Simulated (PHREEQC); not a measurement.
2.4 g of hydrous ferric oxide (600 m²/g; 0.2 weak and 0.005 strong sites per Fe, Dzombak-Morel constants, diffuse double layer) in 1 kg of water with 0.005 mol/kgw of an inert sodium salt and 0.13 mmol/kgw CdCl2 and 7.7 mmol/kgw NaF, at 25 °C; the pH is set by adding NaOH or the inert anion's acid. Oxygen alone is held at its pressure in air (log pO2 = -0.68). CO2 from the air is kept out. Nothing may precipitate in this run.

Base run: PHREEQC, ion-association model, wateq4f.dat. Each further column changes one thing. The table gives F sorbed (%).

```csv
pH,base,no electrostatic term (-no_edl),background salt from 0.005 to 0.0005 mol/kgw,oxide from 2.4 to 12 g/kgw
3,56.0,4.6,57.4,99.3
4,57.5,8.6,58.6,99.5
5,51.6,9.4,52.3,98.8
6,39.4,9.7,39.9,94.3
7,24.0,10.8,24.3,75.2
8,10.1,11.9,10.2,38.4
9,2.2,7.2,2.2,9.8
10,0.3,1.4,0.3,1.6
11,0.1,0.2,0.1,0.3
```

The oxide is taken as insoluble; below pH 4 it would dissolve.
